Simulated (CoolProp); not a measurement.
The fluid at 293.15 K and 0.37 MPa is compressed adiabatically to 1.31 MPa with isentropic efficiency 0.85. The same conditions are run with several fluids, on thermodynamics alone (safety and materials aside).

Model: reference Helmholtz-energy equation of state of each fluid (propylene: Lemmon 2013; dry air: Lemmon 2000; CHF3 (R23): Penoncello 2003; chlorine: Thol 2021; ethane: Bücker 2006), in CoolProp. Blends and air are pseudo-pure fits.

```csv
fluid,work (kJ/kg),final temperature (K),final density (kg/m³)
propylene,85.9,355.3,21.1
dry air,151,442.6,10.3
CHF3 (R23),55.2,369.5,31.3
chlorine,56.5,415.4,28.5
ethane,128,366.8,13.6
```
